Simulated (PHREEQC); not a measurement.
PHREEQC input (ion-association model, phreeqc.dat):

```
SOLUTION 1
  temp 60
  units mmol/kgw
  pH 7 charge
  S(6) 5.4
  Si 0.074
  B 0.048
END
```

Output:

```
Initial solution 1.

-----------------------------Solution composition------------------------------

	Elements           Molality       Moles

	B                 4.800e-05   4.800e-05
	S(6)              5.400e-03   5.400e-03
	Si                7.400e-05   7.400e-05

----------------------------Description of solution----------------------------

                                       pH  =   2.146      Charge balance
                                       pe  =   4.000
    Specific Conductance (µS/cm,  60°C)  = 5781
                        Density (g/cm³)  =   0.98356
                               Volume (L)  =   1.01727
                        Activity of water  =   1.000
                 Ionic strength (mol/kgw)  =   1.035e-02
                       Mass of water (kg)  =   1.000e+00
                 Total alkalinity (eq/kg)  =  -1.080e-02
                       Temperature (°C)  =  60.00
                  Electrical balance (eq)  =   1.046e-15
 Percent error, 100*(Cat-|An|)/(Cat+|An|)  =   0.00
                               Iterations  =  10
                                  Total H  = 1.110237e+02
                                  Total O  = 5.552826e+01

----------------------------Distribution of species----------------------------

                                               Log       Log       Log    mole V
   Species          Molality    Activity  Molality  Activity     Gamma  cm³/mol

   H+              7.877e-03   7.142e-03    -2.104    -2.146    -0.043      0.00
   OH-             1.515e-11   1.351e-11   -10.820   -10.869    -0.050     -3.85
   H2O             5.551e+01   9.998e-01     1.744    -0.000     0.000     18.32
B             4.800e-05
   H3BO3           4.800e-05   4.811e-05    -4.319    -4.318     0.001     41.07
   H2BO3-          7.681e-12   6.866e-12   -11.115   -11.163    -0.049     (0)
H(0)          5.275e-16
   H2              2.637e-16   2.644e-16   -15.579   -15.578     0.001     28.58
O(0)          0.000e+00
   O2              0.000e+00   0.000e+00   -51.117   -51.116     0.001     32.38
S(6)          5.400e-03
   HSO4-           2.923e-03   2.613e-03    -2.534    -2.583    -0.049     41.47
   SO4-2           2.477e-03   1.598e-03    -2.606    -2.796    -0.190     16.36
Si            7.400e-05
   H4SiO4          7.400e-05   7.418e-05    -4.131    -4.130     0.001     50.07
   H3SiO4-         4.578e-12   4.090e-12   -11.339   -11.388    -0.049     28.04
   H2SiO4-2        3.831e-22   2.487e-22   -21.417   -21.604    -0.188     (0)

------------------------------Saturation indices-------------------------------

  Phase               SI** log IAP   log K(333 K,   1 atm)

  Chalcedony       -0.94     -4.13   -3.19  SiO2
  H2(g)           -12.44    -15.58   -3.14  H2
  H2O(g)           -0.71     -0.00    0.71  H2O
  O2(g)           -48.05    -51.12   -3.06  O2
  Quartz           -0.61     -4.13   -3.52  SiO2
  SiO2(a)          -1.68     -4.13   -2.45  SiO2

**For a gas, SI = log10(fugacity). Fugacity = pressure * phi / 1 atm.
  For ideal gases, phi = 1.
```

No solid was allowed to form. Complexes and solids missing from the database can't appear. At this temperature some constants are extrapolated from 25 °C, and those without enthalpy data are left unchanged. Rows of some solids may be left out of the saturation table. The pe isn't typed and stays at its default of 4, so the indices of metals, sulfur and redox gases mean little. Solids whose constants lack an enthalpy keep their 25 °C log K in the table.
